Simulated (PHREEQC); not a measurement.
0.068 g of hydrous ferric oxide (600 m²/g; 0.2 weak and 0.005 strong sites per Fe, Dzombak-Morel constants, diffuse double layer) in 1 kg of water with 0.3 mol/kgw of an inert sodium salt and 0.0029 mmol/kgw CuCl2 and 0.37 mmol/kgw CdCl2, at 25 °C; the pH is set by adding NaOH or the inert anion's acid. O2 is buffered at 0.21 atm. No CO2 enters from the air. Precipitation was switched off in this run.

Computed with PHREEQC (ion-association model, wateq4f.dat).

```csv
pH,Cu sorbed (%),Cd sorbed (%),surface charge σ (C/m²),surface potential ψ (mV)
4,0.5,0.0,0.349,123
5,23.8,0.1,0.270,110
5.5,59.2,0.4,0.212,98
6.5,96.4,1.7,0.112,68
7,98.9,5.0,0.082,55
8,92.6,18.3,0.076,52
9,16.1,24.4,0.076,51
9.5,2.1,25.0,0.074,50
10.5,0.1,24.1,0.052,38
11,0.0,22.6,0.026,20
12,0.0,18.7,-0.043,-31
```

Along this series the solution becomes supersaturated in solids that the run did not let form, among them Tenorite, Cd(OH)2. The database's constant for dissolved Cu(OH)2 is higher than later reviews accept.
